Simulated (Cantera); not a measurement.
**Dilute partial oxidation**

A perfectly stirred reactor is fed with C2H4 : O2 : N2 = 0.0044 : 0.0082 : 1 (molar parts), equivalence ratio 1.6, at 1.00 atm; it is held at 1200 K, and followed from long to short residence time.

Model: GRI-Mech 3.0 (53 species, 325 reactions), integrated in Cantera. GRI-Mech 3.0 was tuned for natural gas; its chemistry of ethylene as a main component is partial and can be far from experiment.

```
τ (s)     x C2H4      x O2     x CO     x CH4    x HCN    x CH3
------  --------  --------  -------  --------  -------  -------
0.99    0.000187  0.000503  0.00526  0.000198  2.84e-7  4.38e-6
0.42    0.000257  0.000759  0.00541  0.000221  2.77e-7  6.46e-6
0.18    0.000358   0.00114  0.00549  0.000255  2.31e-7  9.45e-6
0.078   0.000510   0.00169  0.00545  0.000293  1.70e-7  1.36e-5
0.033   0.000754   0.00245  0.00518  0.000327  1.15e-7  1.92e-5
0.014    0.00111   0.00334  0.00464  0.000335  7.69e-8  2.60e-5
0.0061   0.00155   0.00426  0.00389  0.000309  5.32e-8  3.34e-5
```
x: mole fraction; the columns are a selection and need not sum to one.
